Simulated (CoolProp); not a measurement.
A single-stage vapour-compression cycle with the fluid: evaporating at 311.15 K (dew point), condensing at 346.15 K (bubble point), superheat 2 K, subcooling 5 K, compressor efficiency 0.65, no pressure losses. The same conditions are run with several fluids, on thermodynamics alone (safety and materials aside).

Model: reference Helmholtz-energy equation of state of each fluid (n-pentane: Thol 2019; CF3OCH3 (HFE-143m): Akasaka 2012; R1336mzz(E): Akasaka 2023; R236FA: Pan 2012; R22: Kamei 1995; benzene: Thol 2012), in CoolProp.

| fluid | cooling COP | pressure ratio | discharge temperature (K) | refrigerating effect (kJ/kg) | volumetric capacity (kJ/m³) |
|---|---|---|---|---|---|
| n-pentane | 5.14 | 2.84 | 348.0 | 286 | 898 |
| CF3OCH3 (HFE-143m) | 4.56 | 2.31 | 355.1 | 120 | 4710 |
| R1336mzz(E) | 4.78 | 2.68 | 347.0 | 100.0 | 2100 |
| R236FA | 4.73 | 2.57 | 347.9 | 100 | 2730 |
| R22 | 4.46 | 2.18 | 370.4 | 128 | 7950 |
| benzene | 5.41 | 3.61 | 370.8 | 372 | 253 |
